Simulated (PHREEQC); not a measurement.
PHREEQC input (ion-association model, wateq4f.dat):

```
SOLUTION_SPECIES
  PO4-3 + 3H+ = H3PO4  # constants of phreeqc.dat
    -log_k 21.721
    -delta_h -10.1 kJ
SOLUTION 1
  temp 30
  units mol/kgw
  pH 7 charge
  F 0.012
  P 0.0034
  K 0.0102
  N(5) 0.0034
  Cu(2) 0.0017
END
```

Output (species under 1e-12 mol/kgw left out):

```
Initial solution 1.

-----------------------------Solution composition------------------------------

	Elements           Molality       Moles

	Cu(2)             1.700e-03   1.700e-03
	F                 1.200e-02   1.200e-02
	K                 1.020e-02   1.020e-02
	N(5)              3.400e-03   3.400e-03
	P                 3.400e-03   3.400e-03

----------------------------Description of solution----------------------------

                                       pH  =   3.377      Charge balance
                                       pe  =   4.000
                        Activity of water  =   0.999
                 Ionic strength (mol/kgw)  =   1.550e-02
                       Mass of water (kg)  =   1.000e+00
                 Total alkalinity (eq/kg)  =  -5.200e-03
                       Temperature (°C)  =  30.00
                  Electrical balance (eq)  =   2.998e-13
 Percent error, 100*(Cat-|An|)/(Cat+|An|)  =   0.00
                               Iterations  =  10
                                  Total H  = 1.110244e+02
                                  Total O  = 5.553002e+01

----------------------------Distribution of species----------------------------

                                               Log       Log       Log    mole V
   Species          Molality    Activity  Molality  Activity     Gamma  cm³/mol

   H+              4.671e-04   4.194e-04    -3.331    -3.377    -0.047      0.00
   OH-             3.923e-11   3.448e-11   -10.406   -10.462    -0.056     (0)
   H2O             5.551e+01   9.995e-01     1.744    -0.000     0.000     18.09
Cu(2)         1.700e-03
   Cu+2            1.567e-03   9.758e-04    -2.805    -3.011    -0.206     (0)
   CuF+            1.332e-04   1.175e-04    -3.876    -3.930    -0.055     (0)
   CuOH+           2.639e-08   2.325e-08    -7.578    -7.634    -0.055     (0)
   Cu2(OH)2+2      6.373e-10   3.855e-10    -9.196    -9.414    -0.218     (0)
   Cu(OH)2         1.154e-10   1.158e-10    -9.938    -9.936     0.002     (0)
F             1.200e-02
   F-              7.194e-03   6.324e-03    -2.143    -2.199    -0.056     (0)
   HF              4.341e-03   4.356e-03    -2.362    -2.361     0.002     (0)
   CuF+            1.332e-04   1.175e-04    -3.876    -3.930    -0.055     (0)
   HF2-            1.246e-04   1.096e-04    -3.904    -3.960    -0.056     (0)
   H2F2            4.109e-05   4.123e-05    -4.386    -4.385     0.002     (0)
K             1.020e-02
   K+              1.020e-02   8.970e-03    -1.991    -2.047    -0.056     (0)
   KHPO4-          8.553e-09   7.580e-09    -8.068    -8.120    -0.052     (0)
N(5)          3.400e-03
   NO3-            3.400e-03   2.982e-03    -2.469    -2.526    -0.057     (0)
P             3.400e-03
   H2PO4-          3.213e-03   2.848e-03    -2.493    -2.545    -0.052     (0)
   H3PO4           1.858e-04   1.865e-04    -3.731    -3.729     0.002     (0)
   HPO4-2          7.071e-07   4.333e-07    -6.151    -6.363    -0.213     (0)
   KHPO4-          8.553e-09   7.580e-09    -8.068    -8.120    -0.052     (0)

------------------------------Saturation indices-------------------------------

  Phase               SI** log IAP   log K(303 K,   1 atm)

  Cu(OH)2          -4.71      3.74    8.46  Cu(OH)2
  Cu2(OH)3NO3      -7.45      1.58    9.03  Cu2(OH)3NO3
  Cu3(PO4)2        -2.76    -39.61  -36.85  Cu3(PO4)2
  Cu3(PO4)2:3H2O   -4.49    -39.61  -35.12  Cu3(PO4)2:3H2O
  CuF2             -6.63     -7.41   -0.78  CuF2
  CuF2:2H2O        -2.82     -7.41   -4.59  CuF2:2H2O
  H2(g)           -14.75    -17.93   -3.17  H2
  H2O(g)           -1.38     -0.00    1.38  H2O
  O2(g)           -52.01    -54.94   -2.93  O2
  Tenorite         -3.69      3.74    7.44  CuO

**For a gas, SI = log10(fugacity). Fugacity = pressure * phi / 1 atm.
  For ideal gases, phi = 1.
```

This is a speciation only: nothing precipitates in the calculation. Species that the database lacks are ignored. H3PO4, which wateq4f.dat lacks, is added to it with the constant of phreeqc.dat. The database has no phosphate complexes of Cu. Rows of some solids may be left out of the saturation table. The pe isn't typed and stays at its default of 4, so the indices of metals, sulfur and redox gases mean little.
